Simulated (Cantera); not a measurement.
A Cantera script and what it prints.

```python
import numpy as np
import cantera as ct

gas_names = [...]  # 95 gases of nasa_gas.yaml made of C, F, H
cond_names = """
    C(gr) C6H6(L) C7H8(L) C8H18(L),n-octa
""".split()


# ... load() reads the species with a 1 bar reference pressure and builds the phases ...
atoms = {
    'CHF3': {'C': 1, 'H': 1, 'F': 3},
    'CH4': {'C': 1, 'H': 4},
    'H2': {'H': 2},
}
top_T = {'C(gr)': 4500}  # K; cautious upper limits of use, not melting points


# ... equilibrate(T, P, feed) seeds the gas with the atoms and calls Mixture.equilibrate('TP', solver="gibbs", rtol=1e-10, max_steps=50000) ...
results = []
feed = {'CHF3': 1, 'CH4': 0.0094, 'H2': 0.11}  # mol
T = 2448.15  # K
for P in [1, 3.6, 13, 46, 170, 600, 2200, 7700, 28000, 100000]:
    mix = equilibrate(T, P, feed)
    results.append((T, P, feed, dict(zip(mix.species_names, mix.species_moles))))
    x = sorted(zip(gas.X, gas.species_names), reverse=True)
    print(f"T = {T:g} K  P = {P:g} Pa  gas = {mix.phase_moles(0):.4g} mol")
    print("   x: " + "  ".join(f"{s} {v:.3e}" for v, s in x if v > 1e-05))
    print("   condensed (mol): " + ("  ".join(f"{mix.phase(i).name} {mix.phase_moles(i):.4g}"
          for i in range(1, mix.n_phases) if mix.phase_moles(i) > 1e-12) or "none"))
```

Output:

```
T = 2448.15 K  P = 1 Pa  gas = 3.245 mol
   x: F 5.644e-01  HF 3.435e-01  H 4.397e-02  C3 2.180e-02  CF 1.566e-02  C 8.036e-03  C2 1.989e-03  CF2 5.245e-04  C5 5.152e-05  H2 4.872e-05  C2H 2.442e-05  C4 1.093e-05
   condensed (mol): C(gr) 0.7046
T = 2448.15 K  P = 3.6 Pa  gas = 3.065 mol
   x: F 5.633e-01  HF 3.962e-01  CF 1.563e-02  H 1.411e-02  C3 6.054e-03  C 2.232e-03  CF2 1.881e-03  C2 5.524e-04  H2 1.807e-05  C5 1.431e-05
   condensed (mol): C(gr) 0.8895
T = 2448.15 K  P = 13 Pa  gas = 3 mol
   x: F 5.563e-01  HF 4.150e-01  CF 1.543e-02  CF2 6.624e-03  H 4.146e-03  C3 1.677e-03  C 6.182e-04  C2 1.530e-04
   condensed (mol): C(gr) 0.9253
T = 2448.15 K  P = 46 Pa  gas = 2.942 mol
   x: F 5.352e-01  HF 4.262e-01  CF2 2.170e-02  CF 1.485e-02  H 1.251e-03  C3 4.738e-04  C 1.747e-04  C2 4.323e-05  CF3 2.169e-05
   condensed (mol): C(gr) 0.8968
T = 2448.15 K  P = 170 Pa  gas = 2.82 mol
   x: F 4.767e-01  HF 4.456e-01  CF2 6.361e-02  CF 1.322e-02  H 3.972e-04  CF3 2.092e-04  CF4 1.339e-04  C3 1.282e-04  C 4.727e-05  C2 1.170e-05
   condensed (mol): C(gr) 0.7905
T = 2448.15 K  P = 600 Pa  gas = 2.621 mol
   x: HF 4.796e-01  F 3.707e-01  CF2 1.358e-01  CF 1.028e-02  CF4 2.153e-03  CF3 1.226e-03  H 1.558e-04  C3 3.633e-05  C 1.339e-05  C2F2 1.121e-05
   condensed (mol): C(gr) 0.6173
T = 2448.15 K  P = 2200 Pa  gas = 2.371 mol
   x: HF 5.304e-01  F 2.371e-01  CF2 2.037e-01  CF4 1.777e-02  CF 6.577e-03  CF3 4.313e-03  H 7.346e-05  C2F2 1.681e-05
   condensed (mol): C(gr) 0.4585
T = 2448.15 K  P = 7700 Pa  gas = 2.125 mol
   x: HF 5.919e-01  CF2 2.056e-01  F 1.273e-01  CF4 6.336e-02  CF3 8.184e-03  CF 3.532e-03  H 4.361e-05  C2F2 1.697e-05
   condensed (mol): C(gr) 0.4129
T = 2448.15 K  P = 28000 Pa  gas = 1.931 mol
   x: HF 6.512e-01  CF2 1.526e-01  CF4 1.270e-01  F 5.754e-02  CF3 9.982e-03  CF 1.596e-03  H 2.920e-05  CHF3 2.153e-05  C2F4 1.589e-05  C2F2 1.260e-05
   condensed (mol): C(gr) 0.447
T = 2448.15 K  P = 100000 Pa  gas = 1.818 mol
   x: HF 6.916e-01  CF4 1.784e-01  CF2 9.574e-02  F 2.411e-02  CF3 9.372e-03  CF 6.689e-04  CHF3 5.122e-05  C2F4 2.233e-05  H 2.072e-05
   condensed (mol): C(gr) 0.4924
```

Equilibrium computed with Cantera from the NASA thermochemical tables; the gas is ideal and each condensed phase is pure. The tables' values for C2F4 are old estimates; treat these amounts as uncertain. Gases not in the tables: C2F6 and larger saturated fluorocarbons.
